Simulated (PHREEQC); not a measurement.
Dissolve 0.0016 mol/kgw Na3PO4, 0.15 mol/kgw NaCl and 0.12 mol/kgw NaHCO3 at 25 °C. Closed to the air; pH follows from the charge balance.

Computed with PHREEQC (ion-association model, phreeqc.dat).

Q: The ionic strength comes out as 0.267 mol/kgw. What activity coefficients do NaCO3-, HPO4-2, NaHPO4-, Cl-, Na+ get?

A: NaCO3- 0.74, HPO4-2 0.27, NaHPO4- 0.73, Cl- 0.69, Na+ 0.73.

No solid was allowed to form.
